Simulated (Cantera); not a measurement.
A freely propagating, adiabatic, planar premixed flame of C2H4 : O2 : N2 = 1 : 2.14 : 8.06 (molar parts), equivalence ratio 1.4, unburnt at 575 K and 760 Torr; mixture-averaged transport, grid criteria slope 0.08 and curve 0.16, no radiation.

Detailed kinetics in Cantera: GRI-Mech 3.0 (53 species, 325 reactions). GRI-Mech 3.0 was tuned for natural gas; its chemistry of ethylene as a main component is partial and can be far from experiment. Burning velocities carry a grid error of a few per cent, more on coarse grids.

### Question
What does this change do: O2 2.14 to 2.7 parts?

### Answer
```tsv
quantity	before	after
laminar burning velocity	240 cm/s	324 cm/s
thermal thickness	0.224 mm	0.187 mm
peak x(H2)	0.0421	0.0308
peak x(C2H6)	0.000414	0.000392
peak x(CH4)	0.00205	0.00170
```
